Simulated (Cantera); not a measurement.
Adiabatic ignition

An adiabatic, constant-volume homogeneous reactor starts with C2H4 : O2 : N2 = 1 : 2.5 : 9.4 (molar parts), equivalence ratio 1.2, at 1123 K and 1130 Torr.

Detailed kinetics in Cantera: GRI-Mech 3.0 (53 species, 325 reactions). GRI-Mech 3.0 was tuned for natural gas; its chemistry of ethylene as a main component is partial and can be far from experiment.

```json
[
 {"t (s)": "7.00e-6", "T (K)": "1123", "P (bar)": "1.50", "x C2H4": "0.0775", "x O2": "0.194", "x CH4": "<1e-12", "x NO": "<1e-12", "x C2H2": "7.28e-10", "x CH2": "<1e-12", "x CH2O": "<1e-12"},
 {"t (s)": "2.49e-5", "T (K)": "1123", "P (bar)": "1.50", "x C2H4": "0.0775", "x O2": "0.194", "x CH4": "<1e-12", "x NO": "<1e-12", "x C2H2": "2.59e-9", "x CH2": "<1e-12", "x CH2O": "<1e-12"},
 {"t (s)": "8.84e-5", "T (K)": "1123", "P (bar)": "1.50", "x C2H4": "0.0775", "x O2": "0.194", "x CH4": "<1e-12", "x NO": "<1e-12", "x C2H2": "9.20e-9", "x CH2": "<1e-12", "x CH2O": "3.08e-12"},
 {"t (s)": "0.000314", "T (K)": "1123", "P (bar)": "1.50", "x C2H4": "0.0775", "x O2": "0.194", "x CH4": "1.00e-11", "x NO": "<1e-12", "x C2H2": "3.27e-8", "x CH2": "<1e-12", "x CH2O": "2.33e-11"},
 {"t (s)": "0.00112", "T (K)": "1123", "P (bar)": "1.50", "x C2H4": "0.0775", "x O2": "0.194", "x CH4": "2.87e-10", "x NO": "<1e-12", "x C2H2": "1.16e-7", "x CH2": "<1e-12", "x CH2O": "4.83e-10"},
 {"t (s)": "0.00397", "T (K)": "1123", "P (bar)": "1.50", "x C2H4": "0.0775", "x O2": "0.194", "x CH4": "7.41e-7", "x NO": "<1e-12", "x C2H2": "5.10e-7", "x CH2": "<1e-12", "x CH2O": "1.63e-6"},
 {"t (s)": "0.0141", "T (K)": "2993", "P (bar)": "4.30", "x C2H4": "<1e-12", "x O2": "0.0101", "x CH4": "<1e-12", "x NO": "0.00963", "x C2H2": "<1e-12", "x CH2": "<1e-12", "x CH2O": "3.46e-9"},
 {"t (s)": "0.0501", "T (K)": "2993", "P (bar)": "4.30", "x C2H4": "<1e-12", "x O2": "0.0101", "x CH4": "<1e-12", "x NO": "0.00963", "x C2H2": "<1e-12", "x CH2": "<1e-12", "x CH2O": "3.46e-9"},
 {"t (s)": "0.178", "T (K)": "2993", "P (bar)": "4.30", "x C2H4": "<1e-12", "x O2": "0.0101", "x CH4": "<1e-12", "x NO": "0.00963", "x C2H2": "<1e-12", "x CH2": "<1e-12", "x CH2O": "3.46e-9"},
 {"t (s)": "0.633", "T (K)": "2993", "P (bar)": "4.30", "x C2H4": "<1e-12", "x O2": "0.0101", "x CH4": "<1e-12", "x NO": "0.00963", "x C2H2": "<1e-12", "x CH2": "<1e-12", "x CH2O": "3.46e-9"},
 {"t (s)": "2.25", "T (K)": "2993", "P (bar)": "4.30", "x C2H4": "<1e-12", "x O2": "0.0101", "x CH4": "<1e-12", "x NO": "0.00963", "x C2H2": "<1e-12", "x CH2": "<1e-12", "x CH2O": "3.46e-9"},
 {"t (s)": "8.00", "T (K)": "2993", "P (bar)": "4.30", "x C2H4": "<1e-12", "x O2": "0.0101", "x CH4": "<1e-12", "x NO": "0.00963", "x C2H2": "<1e-12", "x CH2": "<1e-12", "x CH2O": "3.46e-9"}
]
```
x: mole fraction; the columns are a selection and need not sum to one.

The time of steepest temperature rise is 4.39 ms and the temperature at 8.00 s is 2993 K. The equilibrium temperature is 2993 K. The x(C2H4) at 8.00 s is <1e-12 (gas-phase equilibrium <1e-12) and the x(O2) at 8.00 s is 0.0101 (gas-phase equilibrium 0.0101). The x(CH4) at 8.00 s comes out as <1e-12 (gas-phase equilibrium <1e-12).
